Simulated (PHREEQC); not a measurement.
PHREEQC input (ion-association model, phreeqc.dat):

```
SOLUTION 1
  temp 33
  units mmol/kgw
  pH 7 charge
  F 9.042
  N(-3) 0.021
  Cl 12
END
```

Output (species under 1e-08 mol/kgw left out):

```
Initial solution 1.

-----------------------------Solution composition------------------------------

	Elements           Molality       Moles

	Cl                1.200e-02   1.200e-02
	F                 9.042e-03   9.042e-03
	N(-3)             2.100e-05   2.100e-05

----------------------------Description of solution----------------------------

                                       pH  =   1.947      Charge balance
                                       pe  =   4.000
    Specific Conductance (µS/cm,  33°C)  = 5829
                        Density (g/cm³)  =   0.99499
                               Volume (L)  =   1.00566
                        Activity of water  =   0.999
                 Ionic strength (mol/kgw)  =   1.251e-02
                       Mass of water (kg)  =   1.000e+00
                 Total alkalinity (eq/kg)  =  -2.102e-02
                       Temperature (°C)  =  33.00
                  Electrical balance (eq)  =   8.515e-18
 Percent error, 100*(Cat-|An|)/(Cat+|An|)  =   0.00
                               Iterations  =   8
                                  Total H  = 1.110335e+02
                                  Total O  = 5.550622e+01

----------------------------Distribution of species----------------------------

                                               Log       Log       Log    mole V
   Species          Molality    Activity  Molality  Activity     Gamma  cm³/mol

   H+              1.249e-02   1.130e-02    -1.904    -1.947    -0.043      0.00
   H2O             5.551e+01   9.994e-01     1.744    -0.000     0.000     18.11
Cl            1.200e-02
   Cl-             1.200e-02   1.068e-02    -1.921    -1.972    -0.051     18.32
F             9.042e-03
   HF              8.518e-03   8.543e-03    -2.070    -2.068     0.001     12.83
   F-              4.901e-04   4.355e-04    -3.310    -3.361    -0.051     -1.21
   HF2-            1.692e-05   1.507e-05    -4.772    -4.822    -0.050     22.43
N(-3)         2.100e-05
   NH4+            2.100e-05   1.859e-05    -4.678    -4.731    -0.053     18.22

------------------------------Saturation indices-------------------------------

  Phase               SI** log IAP   log K(306 K,   1 atm)

  H2(g)           -11.96    -15.08   -3.12  H2
  H2O(g)           -1.30     -0.00    1.30  H2O
  NH3(g)          -13.42    -11.79    1.63  NH3
  O2(g)           -56.77    -59.71   -2.95  O2

**For a gas, SI = log10(fugacity). Fugacity = pressure * phi / 1 atm.
  For ideal gases, phi = 1.
```

Precipitation was switched off in this run. Species that the database lacks are ignored. Rows of some solids may be left out of the saturation table. The pe isn't typed and stays at its default of 4, so the indices of metals, sulfur and redox gases mean little. Solids whose constants lack an enthalpy keep their 25 °C log K in the table.
